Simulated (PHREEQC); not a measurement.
Part of a PHREEQC output (ion-association model, wateq4f.dat) (species under 1e-09 mol/kgw left out):

```
Initial solution 1.

-----------------------------Solution composition------------------------------

	Elements           Molality       Moles

	Cl                5.300e-02   5.300e-02
	Fe(2)             9.500e-02   9.500e-02
	S(6)              9.500e-02   9.500e-02

----------------------------Description of solution----------------------------

                                       pH  =   1.733      Charge balance
                                       pe  =   4.000
                        Activity of water  =   0.996
                 Ionic strength (mol/kgw)  =   2.420e-01
                       Mass of water (kg)  =   1.000e+00
                 Total alkalinity (eq/kg)  =  -5.300e-02
                       Temperature (°C)  =  25.00
                  Electrical balance (eq)  =  -9.714e-17
 Percent error, 100*(Cat-|An|)/(Cat+|An|)  =  -0.00
                               Iterations  =   9
                                  Total H  = 1.110654e+02
                                  Total O  = 5.588622e+01

----------------------------Distribution of species----------------------------

                                               Log       Log       Log    mole V
   Species          Molality    Activity  Molality  Activity     Gamma  cm³/mol

   H+              2.341e-02   1.850e-02    -1.631    -1.733    -0.102      0.00
   H2O             5.551e+01   9.961e-01     1.744    -0.002     0.000     18.07
Cl            5.300e-02
   Cl-             5.175e-02   3.608e-02    -1.286    -1.443    -0.157     (0)
   FeCl+           1.248e-03   9.066e-04    -2.904    -3.043    -0.139     (0)
Fe(2)         9.500e-02
   Fe+2            5.884e-02   1.820e-02    -1.230    -1.740    -0.510     (0)
   FeSO4           2.974e-02   3.145e-02    -1.527    -1.502     0.024     (0)
   FeHSO4+         5.172e-03   3.824e-03    -2.286    -2.417    -0.131     (0)
   FeCl+           1.248e-03   9.066e-04    -2.904    -3.043    -0.139     (0)
S(6)          9.500e-02
   SO4-2           3.567e-02   9.716e-03    -1.448    -2.013    -0.565     (0)
   FeSO4           2.974e-02   3.145e-02    -1.527    -1.502     0.024     (0)
   HSO4-           2.442e-02   1.748e-02    -1.612    -1.758    -0.145     (0)
   FeHSO4+         5.172e-03   3.824e-03    -2.286    -2.417    -0.131     (0)

------------------------------Saturation indices-------------------------------

  Phase               SI** log IAP   log K(298 K,   1 atm)

  H2(g)           -11.47    -14.62   -3.15  H2
  H2O(g)           -1.51     -0.00    1.51  H2O
  Melanterite      -1.56     -3.76   -2.21  FeSO4:7H2O
  O2(g)           -60.26    -63.15   -2.89  O2

**For a gas, SI = log10(fugacity). Fugacity = pressure * phi / 1 atm.
  For ideal gases, phi = 1.
```

Question: What share of the Cl does its main species hold, and what mean charge does dissolved Cl carry?

Answer: Cl- holds 98 % of the Cl; over all its species the charge per Cl is -0.95.

Precipitation was switched off in this run. Rows of some solids may be left out of the saturation table. The pe isn't typed and stays at its default of 4, so the indices of metals, sulfur and redox gases mean little.
